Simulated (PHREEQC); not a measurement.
Part of a PHREEQC output (ion-association model, phreeqc.dat) (species under 1e-09 mol/kgw left out):

```
Initial solution 1.

-----------------------------Solution composition------------------------------

	Elements           Molality       Moles

	P                 1.800e-03   1.800e-03

----------------------------Description of solution----------------------------

                                       pH  =   2.839      Charge balance
                                       pe  =   4.000
    Specific Conductance (µS/cm,  20°C)  = 496
                        Density (g/cm³)  =   0.99832
                               Volume (L)  =   1.00186
                        Activity of water  =   1.000
                 Ionic strength (mol/kgw)  =   1.510e-03
                       Mass of water (kg)  =   1.000e+00
                 Total alkalinity (eq/kg)  =  -1.800e-03
                       Temperature (°C)  =  20.00
                  Electrical balance (eq)  =  -1.263e-17
 Percent error, 100*(Cat-|An|)/(Cat+|An|)  =  -0.00
                               Iterations  =   8
                                  Total H  = 1.110178e+02
                                  Total O  = 5.551342e+01

----------------------------Distribution of species----------------------------

                                               Log       Log       Log    mole V
   Species          Molality    Activity  Molality  Activity     Gamma  cm³/mol

   H+              1.510e-03   1.450e-03    -2.821    -2.839    -0.018      0.00
   H2O             5.551e+01   9.999e-01     1.744    -0.000     0.000     18.05
P             1.800e-03
   H2PO4-          1.509e-03   1.447e-03    -2.821    -2.840    -0.018     33.33
   H3PO4           2.905e-04   2.906e-04    -3.537    -3.537     0.000     47.12
   HPO4-2          7.140e-08   6.023e-08    -7.146    -7.220    -0.074      6.88

------------------------------Saturation indices-------------------------------

  Phase               SI** log IAP   log K(293 K,   1 atm)

  H2(g)           -13.72    -16.81   -3.09  H2
  H2O(g)           -1.63     -0.00    1.63  H2O
  O2(g)           -57.56    -60.41   -2.85  O2

**For a gas, SI = log10(fugacity). Fugacity = pressure * phi / 1 atm.
  For ideal gases, phi = 1.
```

What share of the P does its main species hold, and what mean charge does dissolved P carry?

H2PO4- holds 84 % of the P; over all its species the charge per P is -0.84.

Precipitation was switched off in this run. Species that the database lacks are ignored. Rows of some solids may be left out of the saturation table. The pe isn't typed and stays at its default of 4, so the indices of metals, sulfur and redox gases mean little.
